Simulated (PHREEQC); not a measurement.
PHREEQC input (ion-association model, wateq4f.dat):

```
SOLUTION 1
  temp 20
  units mol/kgw
  pH 7 charge
  Cl 0.00737
  Ca 7.5e-05
  Cu(2) 0.00011
END
```

Output (species under 1e-12 mol/kgw left out):

```
Initial solution 1.

-----------------------------Solution composition------------------------------

	Elements           Molality       Moles

	Ca                7.500e-05   7.500e-05
	Cl                7.370e-03   7.370e-03
	Cu(2)             1.100e-04   1.100e-04

----------------------------Description of solution----------------------------

                                       pH  =   2.190      Charge balance
                                       pe  =   4.000
                        Activity of water  =   1.000
                 Ionic strength (mol/kgw)  =   7.553e-03
                       Mass of water (kg)  =   1.000e+00
                 Total alkalinity (eq/kg)  =  -7.000e-03
                       Temperature (°C)  =  20.00
                  Electrical balance (eq)  =   1.119e-13
 Percent error, 100*(Cat-|An|)/(Cat+|An|)  =   0.00
                               Iterations  =  10
                                  Total H  = 1.110194e+02
                                  Total O  = 5.550622e+01

----------------------------Distribution of species----------------------------

                                               Log       Log       Log    mole V
   Species          Molality    Activity  Molality  Activity     Gamma  cm³/mol

   H+              7.000e-03   6.458e-03    -2.155    -2.190    -0.035      0.00
   OH-             1.152e-12   1.051e-12   -11.938   -11.978    -0.040     (0)
   H2O             5.551e+01   9.998e-01     1.744    -0.000     0.000     18.05
Ca            7.500e-05
   Ca+2            7.500e-05   5.277e-05    -4.125    -4.278    -0.153     (0)
Cl            7.370e-03
   Cl-             7.369e-03   6.723e-03    -2.133    -2.172    -0.040     (0)
   CuCl+           1.189e-06   1.086e-06    -5.925    -5.964    -0.039     (0)
   CuCl2           3.705e-09   3.712e-09    -8.431    -8.430     0.001     (0)
Cu(2)         1.100e-04
   Cu+2            1.088e-04   7.700e-05    -3.963    -4.113    -0.150     (0)
   CuCl+           1.189e-06   1.086e-06    -5.925    -5.964    -0.039     (0)
   CuCl2           3.705e-09   3.712e-09    -8.431    -8.430     0.001     (0)
   CuOH+           1.305e-10   1.192e-10    -9.884    -9.924    -0.039     (0)

------------------------------Saturation indices-------------------------------

  Phase               SI** log IAP   log K(293 K,   1 atm)

  Atacamite       -11.40     -3.83    7.57  Cu2(OH)3Cl
  Cu(OH)2          -8.56      0.27    8.83  Cu(OH)2
  H2(g)           -12.38    -15.51   -3.13  H2
  H2O(g)           -1.64     -0.00    1.64  H2O
  Melanothallite  -12.34     -8.46    3.88  CuCl2
  O2(g)           -60.15    -63.01   -2.85  O2
  Portlandite     -23.09      0.10   23.19  Ca(OH)2
  Tenorite         -7.54      0.27    7.81  CuO

**For a gas, SI = log10(fugacity). Fugacity = pressure * phi / 1 atm.
  For ideal gases, phi = 1.
```

No solid was allowed to form. Rows of some solids may be left out of the saturation table. The pe isn't typed and stays at its default of 4, so the indices of metals, sulfur and redox gases mean little.
